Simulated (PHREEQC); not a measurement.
## Brine with single salt, acid or base (model solution)

Solution A (4.3 mol HCl, 0.16 mol MgSO4 and 0.00084 mol H4SiO4 per kg of water) is mixed with solution B (0.015 mol SrCl2 per kg of water) at 25 °C; shares are by mass of water, 1 kg in all. The system is closed to CO2. Only these solids could form: Bischofite, Brucite, Celestite, Epsomite, Hexahydrite, Kieserite, SiO2(a), MgCl2_4H2O.

The series has 11 steps of share of solution B, from 0 to 1.

All values are PHREEQC results (Pitzer model, pitzer.dat), not measurements.

Problem. Which solids form, in which order, and at which step of the series does each first stand?

Solution. Celestite from share of solution B = 0.2 (pH -1.15), last present at share of solution B = 0.9.

Problem. Between which two steps does the pH jump most, and from what to what?

Solution. Between share of solution B = 0.9 and 1: from 0.43 to 6.98.

In brines, pH and single-ion activities rest on the MacInnes convention.
